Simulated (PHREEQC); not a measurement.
PHREEQC input (ion-association model, phreeqc.dat):

```
SOLUTION 1
  temp 73
  units mol/kgw
  pH 7 charge
  N(5) 0.156
  Cu(2) 0.078
  Cl 6.9e-05
  S(6) 0.0094
  Na 0.0188
END
```

Output (species under 1e-12 mol/kgw left out):

```
Initial solution 1.

-----------------------------Solution composition------------------------------

	Elements           Molality       Moles

	Cl                6.900e-05   6.900e-05
	Cu(2)             7.800e-02   7.800e-02
	N(5)              1.560e-01   1.560e-01
	Na                1.880e-02   1.880e-02
	S(6)              9.400e-03   9.400e-03

----------------------------Description of solution----------------------------

                                       pH  =   3.740      Charge balance
                                       pe  =   4.000
    Specific Conductance (µS/cm,  73°C)  = 32489
                        Density (g/cm³)  =   0.98841
                               Volume (L)  =   1.02789
                        Activity of water  =   0.996
                 Ionic strength (mol/kgw)  =   2.411e-01
                       Mass of water (kg)  =   1.000e+00
                 Total alkalinity (eq/kg)  =  -6.900e-05
                       Temperature (°C)  =  73.00
                  Electrical balance (eq)  =  -4.974e-14
 Percent error, 100*(Cat-|An|)/(Cat+|An|)  =  -0.00
                               Iterations  =   7
                                  Total H  = 1.110130e+02
                                  Total O  = 5.601206e+01

----------------------------Distribution of species----------------------------

                                               Log       Log       Log    mole V
   Species          Molality    Activity  Molality  Activity     Gamma  cm³/mol

   H+              2.351e-04   1.822e-04    -3.629    -3.740    -0.111      0.00
   OH-             1.527e-09   1.021e-09    -8.816    -8.991    -0.175     -3.40
   H2O             5.551e+01   9.956e-01     1.744    -0.002     0.000     18.46
Cl            6.900e-05
   Cl-             4.890e-05   3.319e-05    -4.311    -4.479    -0.168     18.30
   CuCl+           2.010e-05   1.371e-05    -4.697    -4.863    -0.166     -5.77
   CuCl2           3.615e-10   3.822e-10    -9.442    -9.418     0.024     63.97
Cu(2)         7.800e-02
   Cu+2            7.259e-02   2.027e-02    -1.139    -1.693    -0.554    -26.58
   CuSO4           5.142e-03   5.436e-03    -2.289    -2.265     0.024     16.63
   Cu2(OH)2+2      1.232e-04   3.258e-05    -3.909    -4.487    -0.578     (0)
   CuCl+           2.010e-05   1.371e-05    -4.697    -4.863    -0.166     -5.77
   CuOH+           1.624e-06   1.108e-06    -5.789    -5.955    -0.166     (0)
   Cu(OH)2         1.197e-08   1.266e-08    -7.922    -7.898     0.024     (0)
   CuCl2           3.615e-10   3.822e-10    -9.442    -9.418     0.024     63.97
N(5)          1.560e-01
   NO3-            1.560e-01   1.020e-01    -0.807    -0.991    -0.184     32.52
Na            1.880e-02
   Na+             1.868e-02   1.338e-02    -1.729    -1.874    -0.145      0.51
   NaSO4-          1.203e-04   8.601e-05    -3.920    -4.065    -0.146     14.94
S(6)          9.400e-03
   CuSO4           5.142e-03   5.436e-03    -2.289    -2.265     0.024     16.63
   SO4-2           4.056e-03   9.870e-04    -2.392    -3.006    -0.614     18.21
   NaSO4-          1.203e-04   8.601e-05    -3.920    -4.065    -0.146     14.94
   HSO4-           8.193e-05   5.875e-05    -4.087    -4.231    -0.144     42.00

------------------------------Saturation indices-------------------------------

  Phase               SI** log IAP   log K(346 K,   1 atm)

  H2(g)           -15.67    -18.81   -3.13  H2
  H2O(g)           -0.46     -0.00    0.46  H2O
  Halite           -7.96     -6.35    1.60  NaCl
  O2(g)           -38.33    -41.43   -3.09  O2

**For a gas, SI = log10(fugacity). Fugacity = pressure * phi / 1 atm.
  For ideal gases, phi = 1.
```

This is a speciation only: nothing precipitates in the calculation. Constants without temperature data keep their 25 °C values here. Rows of some solids may be left out of the saturation table. The pe isn't typed and stays at its default of 4, so the indices of metals, sulfur and redox gases mean little. Solids whose constants lack an enthalpy keep their 25 °C log K in the table.
